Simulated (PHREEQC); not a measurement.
PHREEQC input (ion-association model, phreeqc.dat):

```
SOLUTION 1
  temp 25
  units mmol/kgw
  pH 7 charge
  S(-2) 45
  N(-3) 45
  Na 0.032
  Cl 15
  Fe(2) 7.5
END
```

Output (species under 1e-12 mol/kgw left out):

```
Initial solution 1.

-----------------------------Solution composition------------------------------

	Elements           Molality       Moles

	Cl                1.500e-02   1.500e-02
	Fe(2)             7.500e-03   7.500e-03
	N(-3)             4.500e-02   4.500e-02
	Na                3.200e-05   3.200e-05
	S(-2)             4.500e-02   4.500e-02

----------------------------Description of solution----------------------------

                                       pH  =   7.961      Charge balance
                                       pe  =   4.000
    Specific Conductance (µS/cm,  25°C)  = 5126
                        Density (g/cm³)  =   0.99865
                               Volume (L)  =   1.00461
                        Activity of water  =   0.998
                 Ionic strength (mol/kgw)  =   4.322e-02
                       Mass of water (kg)  =   1.000e+00
                 Total alkalinity (eq/kg)  =   4.503e-02
                       Temperature (°C)  =  25.00
                  Electrical balance (eq)  =   1.205e-14
 Percent error, 100*(Cat-|An|)/(Cat+|An|)  =   0.00
                               Iterations  =   9
                                  Total H  = 1.112374e+02
                                  Total O  = 5.550622e+01

----------------------------Distribution of species----------------------------

                                               Log       Log       Log    mole V
   Species          Molality    Activity  Molality  Activity     Gamma  cm³/mol

   OH-             1.125e-06   9.239e-07    -5.949    -6.034    -0.086     -3.90
   H+              1.272e-08   1.094e-08    -7.895    -7.961    -0.066      0.00
   H2O             5.551e+01   9.984e-01     1.744    -0.001     0.000     18.07
Cl            1.500e-02
   Cl-             1.500e-02   1.236e-02    -1.824    -1.908    -0.084     18.24
   FeCl+           1.420e-10   1.178e-10    -9.848    -9.929    -0.081     (0)
Fe(2)         7.500e-03
   Fe(HS)3-        5.351e-03   4.439e-03    -2.272    -2.353    -0.081     (0)
   Fe(HS)2         2.149e-03   2.171e-03    -2.668    -2.663     0.004     (0)
   Fe+2            1.380e-08   6.905e-09    -7.860    -8.161    -0.301    -21.67
   FeOH+           2.391e-10   1.993e-10    -9.621    -9.700    -0.079     (0)
   FeCl+           1.420e-10   1.178e-10    -9.848    -9.929    -0.081     (0)
N(-3)         4.500e-02
   NH4+            4.319e-02   3.506e-02    -1.365    -1.455    -0.091     18.10
   NH3             1.809e-03   1.827e-03    -2.743    -2.738     0.004     24.42
Na            3.200e-05
   Na+             3.200e-05   2.665e-05    -4.495    -4.574    -0.079     -1.23
S(-2)         4.500e-02
   HS-             2.287e-02   1.878e-02    -1.641    -1.726    -0.086     20.77
   Fe(HS)3-        5.351e-03   4.439e-03    -2.272    -2.353    -0.081     (0)
   Fe(HS)2         2.149e-03   2.171e-03    -2.668    -2.663     0.004     (0)
   H2S             1.778e-03   1.796e-03    -2.750    -2.746     0.004     37.16
   S-2             4.295e-07   2.074e-07    -6.367    -6.683    -0.316     (0)

------------------------------Saturation indices-------------------------------

  Phase               SI** log IAP   log K(298 K,   1 atm)

  FeS(ppt)          1.99     -1.93   -3.92  FeS
  H2(g)           -23.97    -27.07   -3.10  H2
  H2O(g)           -1.50     -0.00    1.50  H2O
  H2S(g)           -1.69     -9.69   -7.99  H2S
  Halite           -8.05     -6.48    1.57  NaCl
  Mackinawite       2.72     -1.93   -4.65  FeS
  NH3(g)           -4.53     -2.74    1.80  NH3
  O2(g)           -35.34    -38.24   -2.89  O2
  Pyrite           30.79     12.31  -18.48  FeS2
  Sulfur           16.29     21.18    4.88  S

**For a gas, SI = log10(fugacity). Fugacity = pressure * phi / 1 atm.
  For ideal gases, phi = 1.
```

This is a speciation only: nothing precipitates in the calculation. Examples of supersaturated solids here: Mackinawite, FeS(ppt). Others may be too. Rows of some solids may be left out of the saturation table. The pe isn't typed and stays at its default of 4, so the indices of metals, sulfur and redox gases mean little. The printed conductance leaves out ions that have no diffusion coefficient in the database.
